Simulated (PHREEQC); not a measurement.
PHREEQC input (ion-association model, phreeqc.dat):

```
SOLUTION 1
  temp 20
  units mol/kgw
  pH 7 charge
  Cl 0.068
  Mg 0.061
  C(4) 0.00039
  Na 0.00078
  S(6) 0.027
END
```

Output:

```
Initial solution 1.

-----------------------------Solution composition------------------------------

	Elements           Molality       Moles

	C(4)              3.900e-04   3.900e-04
	Cl                6.800e-02   6.800e-02
	Mg                6.100e-02   6.100e-02
	Na                7.800e-04   7.800e-04
	S(6)              2.700e-02   2.700e-02

----------------------------Description of solution----------------------------

                                       pH  =   9.450      Charge balance
                                       pe  =   4.000
    Specific Conductance (µS/cm,  20°C)  = 7817
                        Density (g/cm³)  =   1.00418
                               Volume (L)  =   1.00234
                        Activity of water  =   0.998
                 Ionic strength (mol/kgw)  =   1.533e-01
                       Mass of water (kg)  =   1.000e+00
                 Total alkalinity (eq/kg)  =   7.800e-04
                       Total CO2 (mol/kg)  =   3.900e-04
                       Temperature (°C)  =  20.00
                  Electrical balance (eq)  =   5.770e-14
 Percent error, 100*(Cat-|An|)/(Cat+|An|)  =   0.00
                               Iterations  =   7
                                  Total H  = 1.110128e+02
                                  Total O  = 5.561555e+01

----------------------------Distribution of species----------------------------

                                               Log       Log       Log    mole V
   Species          Molality    Activity  Molality  Activity     Gamma  cm³/mol

   OH-             2.637e-05   1.925e-05    -4.579    -4.716    -0.137     -3.84
   H+              4.384e-10   3.548e-10    -9.358    -9.450    -0.092      0.00
   H2O             5.551e+01   9.976e-01     1.744    -0.001     0.000     18.05
C(4)          3.900e-04
   MgCO3           1.848e-04   1.914e-04    -3.733    -3.718     0.015    -17.08
   HCO3-           1.395e-04   1.066e-04    -3.855    -3.972    -0.117     24.97
   CO3-2           3.715e-05   1.265e-05    -4.430    -4.898    -0.468     -4.33
   MgHCO3+         2.830e-05   2.094e-05    -4.548    -4.679    -0.131      5.53
   NaCO3-          1.398e-07   1.063e-07    -6.854    -6.973    -0.119     -0.52
   CO2             8.813e-08   9.130e-08    -7.055    -7.040     0.015     34.19
   NaHCO3          3.473e-08   3.597e-08    -7.459    -7.444     0.015      1.80
   (CO2)2          1.246e-16   1.291e-16   -15.904   -15.889     0.015     68.37
Cl            6.800e-02
   Cl-             6.800e-02   5.012e-02    -1.167    -1.300    -0.132     18.23
H(0)          1.810e-30
   H2              9.048e-31   9.373e-31   -30.043   -30.028     0.015     28.61
Mg            6.100e-02
   Mg+2            4.649e-02   1.713e-02    -1.333    -1.766    -0.434    -20.85
   MgSO4           1.416e-02   1.467e-02    -1.849    -1.834     0.015      5.63
   MgCO3           1.848e-04   1.914e-04    -3.733    -3.718     0.015    -17.08
   MgOH+           1.416e-04   1.105e-04    -3.849    -3.957    -0.108     (0)
   MgHCO3+         2.830e-05   2.094e-05    -4.548    -4.679    -0.131      5.53
Na            7.800e-04
   Na+             7.644e-04   5.833e-04    -3.117    -3.234    -0.117     -1.27
   NaSO4-          1.543e-05   1.179e-05    -4.812    -4.929    -0.117     17.10
   NaCO3-          1.398e-07   1.063e-07    -6.854    -6.973    -0.119     -0.52
   NaHCO3          3.473e-08   3.597e-08    -7.459    -7.444     0.015      1.80
   NaOH            1.084e-18   1.123e-18   -17.965   -17.950     0.015     (0)
O(0)          2.083e-34
   O2              1.041e-34   1.079e-34   -33.982   -33.967     0.015     29.98
S(6)          2.700e-02
   MgSO4           1.416e-02   1.467e-02    -1.849    -1.834     0.015      5.63
   SO4-2           1.283e-02   4.164e-03    -1.892    -2.380    -0.489     15.09
   NaSO4-          1.543e-05   1.179e-05    -4.812    -4.929    -0.117     17.10
   HSO4-           1.698e-10   1.291e-10    -9.770    -9.889    -0.119     40.22

------------------------------Saturation indices-------------------------------

  Phase               SI** log IAP   log K(293 K,   1 atm)

  CO2(g)           -5.63     -7.04   -1.41  CO2
  H2(g)           -26.94    -30.03   -3.09  H2
  H2O(g)           -1.63     -0.00    1.63  H2O
  Halite           -6.10     -4.53    1.57  NaCl
  O2(g)           -31.11    -33.97   -2.85  O2

**For a gas, SI = log10(fugacity). Fugacity = pressure * phi / 1 atm.
  For ideal gases, phi = 1.
```

Precipitation was switched off in this run. Rows of some solids may be left out of the saturation table. The pe isn't typed and stays at its default of 4, so the indices of metals, sulfur and redox gases mean little.
